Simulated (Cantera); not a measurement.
A freely propagating, adiabatic, planar premixed flame of CO : H2 : CH4 : O2 : N2 = 1 : 0.047 : 0.12 : 0.636 : 2.8 (molar parts), unburnt at 375 K and 4.05 atm; mixture-averaged transport, grid criteria slope 0.08 and curve 0.16, no radiation.

Cantera simulation using GRI-Mech 3.0 (53 species, 325 reactions); the numbers are that mechanism's predictions, not measurements. Burning velocities carry a grid error of a few per cent, more on coarse grids.

What does this change do: inlet temperature 375 to 550 K?


```
quantity                     before     after
------------------------  ---------  --------
laminar burning velocity  56.1 cm/s  111 cm/s
thermal thickness          0.117 mm  0.110 mm
peak x(H2O2)                9.73e-5   6.83e-5
peak x(C2H2)                3.80e-7   5.17e-7
peak x(CH2CO)               1.12e-5   1.25e-5
```

What does this change do: inlet temperature 375 to 625 K?


| quantity | before | after |
|---|---|---|
| laminar burning velocity | 56.1 cm/s | 143 cm/s |
| thermal thickness | 0.117 mm | 0.108 mm |
| peak x(H2O2) | 9.73e-5 | 5.85e-5 |
| peak x(C2H2) | 3.80e-7 | 6.02e-7 |
| peak x(CH2CO) | 1.12e-5 | 1.31e-5 |
